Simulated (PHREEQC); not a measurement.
0.12 mol of Quartz (SiO2) reacts with 1 kg of water at 25 °C by the database's rate law, with 4.9 m² per mol, salt factor 1. O2 is buffered at 0.21 atm. No CO2 enters from the air. Nothing may precipitate in this run.

Base run: PHREEQC, ion-association model, phreeqc.dat. Each further column changes one thing. The table gives dissolved Si (mol/kgw).

| time (s) | base | surface area ten times larger | temperature from 25 to 40 °C |
|---|---|---|---|
| 437500 | 5.23e-9 | 5.22e-8 | 2.97e-8 |
| 1310000 | 1.57e-8 | 1.57e-7 | 8.92e-8 |
| 2620000 | 3.14e-8 | 3.13e-7 | 1.78e-7 |
| 3940000 | 4.70e-8 | 4.69e-7 | 2.68e-7 |
| 4810000 | 5.75e-8 | 5.73e-7 | 3.27e-7 |
| 5690000 | 6.79e-8 | 6.77e-7 | 3.86e-7 |
| 7000000 | 8.36e-8 | 8.33e-7 | 4.75e-7 |

 Away from 25 °C the constants follow the database's enthalpies or fits; those with neither stay at their 25 °C values.
